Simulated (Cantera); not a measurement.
## Reactions in the system H-Nb-O

Cantera with NASA thermochemical tables; ideal gases at 1 bar, condensed phases pure. Values are per mole of reaction as written; species without (g) are pure solids or liquids, kept so even where they would boil at 1 bar. NbO: taken at fixed stoichiometry.

2 OH(g) + NbO ⇌ H2O(g) + NbO2

| T (K) | ΔH° (kJ) | ΔS° (J/K) | ΔG° (kJ) | log10 K |
|---|---|---|---|---|
| 300 | -695.8 | -170.2 | -644.8 | 112.26 |
| 523 | -696.9 | -173.0 | -606.4 | 60.56 |
| 573 | -696.9 | -173.1 | -597.7 | 54.49 |
| 623 | -696.8 | -173.0 | -589.1 | 49.39 |
| 673 | -696.7 | -172.7 | -580.4 | 45.05 |
| 723 | -696.4 | -172.4 | -571.8 | 41.31 |
